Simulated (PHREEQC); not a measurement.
PHREEQC input (ion-association model, wateq4f.dat):

```
SOLUTION 1
  temp 20
  units mol/kgw
  pH 7 charge
  S(6) 0.0048
  Zn 0.0048
  As(5) 9.8e-05
END
```

Output (species under 1e-08 mol/kgw left out):

```
Initial solution 1.

-----------------------------Solution composition------------------------------

	Elements           Molality       Moles

	As(5)             9.800e-05   9.800e-05
	S(6)              4.800e-03   4.800e-03
	Zn                4.800e-03   4.800e-03

----------------------------Description of solution----------------------------

                                       pH  =   4.137      Charge balance
                                       pe  =   4.000
                        Activity of water  =   1.000
                 Ionic strength (mol/kgw)  =   1.453e-02
                       Mass of water (kg)  =   1.000e+00
                 Total alkalinity (eq/kg)  =  -9.800e-05
                       Temperature (°C)  =  20.00
                  Electrical balance (eq)  =   1.051e-15
 Percent error, 100*(Cat-|An|)/(Cat+|An|)  =   0.00
                               Iterations  =   7
                                  Total H  = 1.110127e+02
                                  Total O  = 5.552581e+01

----------------------------Distribution of species----------------------------

                                               Log       Log       Log    mole V
   Species          Molality    Activity  Molality  Activity     Gamma  cm³/mol

   H+              8.096e-05   7.300e-05    -4.092    -4.137    -0.045      0.00
   H2O             5.551e+01   9.999e-01     1.744    -0.000     0.000     18.05
As(5)         9.800e-05
   H2AsO4-         9.669e-05   8.574e-05    -4.015    -4.067    -0.052     (0)
   H3AsO4          1.186e-06   1.190e-06    -5.926    -5.925     0.001     (0)
   HAsO4-2         1.285e-07   7.947e-08    -6.891    -7.100    -0.209     (0)
S(6)          4.800e-03
   SO4-2           3.565e-03   2.227e-03    -2.448    -2.652    -0.204     (0)
   ZnSO4           1.149e-03   1.153e-03    -2.940    -2.938     0.001     (0)
   Zn(SO4)2-2      3.511e-05   2.171e-05    -4.455    -4.663    -0.209     (0)
   HSO4-           1.601e-05   1.421e-05    -4.796    -4.848    -0.052     (0)
Zn            4.800e-03
   Zn+2            3.616e-03   2.296e-03    -2.442    -2.639    -0.197     (0)
   ZnSO4           1.149e-03   1.153e-03    -2.940    -2.938     0.001     (0)
   Zn(SO4)2-2      3.511e-05   2.171e-05    -4.455    -4.663    -0.209     (0)
   ZnOH+           2.645e-08   2.345e-08    -7.578    -7.630    -0.052     (0)

------------------------------Saturation indices-------------------------------

  Phase               SI** log IAP   log K(293 K,   1 atm)

  As2O5(cr)       -20.17    -11.85    8.32  As2O5
  Bianchite        -3.53     -5.29   -1.76  ZnSO4:6H2O
  Goslarite        -3.29     -5.29   -2.00  ZnSO4:7H2O
  H2(g)           -16.27    -19.40   -3.13  H2
  H2O(g)           -1.64     -0.00    1.64  H2O
  O2(g)           -52.36    -55.22   -2.85  O2
  Zincite(c)       -5.78      5.63   11.41  ZnO
  Zincosite        -8.54     -5.29    3.25  ZnSO4
  Zn(OH)2-a        -6.82      5.63   12.45  Zn(OH)2
  Zn(OH)2-b        -6.12      5.63   11.75  Zn(OH)2
  Zn(OH)2-c        -6.57      5.63   12.20  Zn(OH)2
  Zn(OH)2-e        -5.87      5.63   11.50  Zn(OH)2
  Zn(OH)2-g        -6.08      5.63   11.71  Zn(OH)2
  Zn2(OH)2SO4      -7.16      0.34    7.50  Zn2(OH)2SO4
  Zn3O(SO4)2      -24.74     -4.95   19.80  ZnO:2ZnSO4
  Zn4(OH)6SO4     -16.79     11.61   28.40  Zn4(OH)6SO4
  ZnMetal         -36.86    -10.64   26.22  Zn
  ZnO(a)           -5.68      5.63   11.31  ZnO
  ZnSO4:H2O        -4.85     -5.29   -0.44  ZnSO4:H2O

**For a gas, SI = log10(fugacity). Fugacity = pressure * phi / 1 atm.
  For ideal gases, phi = 1.
```

No solid was allowed to form. The database has no arsenate complexes of Zn. Rows of some solids may be left out of the saturation table. The pe isn't typed and stays at its default of 4, so the indices of metals, sulfur and redox gases mean little.
